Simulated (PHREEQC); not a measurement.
Make-up at 20 °C: 9.9 mmol/kgw H2SO4, 84 mmol/kgw ZnSO4 and 8.6 mmol/kgw CuCl2. Closed to the air; pH follows from the charge balance.

The numbers come from PHREEQC with the ion-association model, wateq4f.dat.

Problem. Give the saturation index SI = log(IAP/K) of Chalcanthite (CuSO4:5H2O), Goslarite (ZnSO4:7H2O), before anything precipitates. Which could form?

Solution. Chalcanthite -2.11; Goslarite -1.85. All of them are undersaturated. (pH 2.09.)
